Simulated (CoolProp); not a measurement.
A simple Rankine cycle with 1-butene: condensing at 330.15 K, boiler at 3.36 MPa, turbine inlet 448.7 K, turbine efficiency 0.85, pump efficiency 0.8, no recuperator. Each further row changes one setting.

Computed with CoolProp (reference Helmholtz-energy equation of state, Lemmon 2005). It is a short technical equation, of lower accuracy than the large ones.

```csv
case,thermal efficiency (%),net work (kJ/kg),heat in (kJ/kg),turbine exit temperature (K),volume ratio over the turbine
as stated,12.3,61.4,498,389.8,5.26
turbine inlet 468.7 K,12.3,67.5,550,412.6,5.06
condensing temperature 322.15 K,13.5,70.0,518,383.8,6.41
boiler pressure 2.35 MPa,10.0,52.6,524,407.3,3.43
turbine efficiency 0.75,10.7,53.5,498,393.8,5.33
```
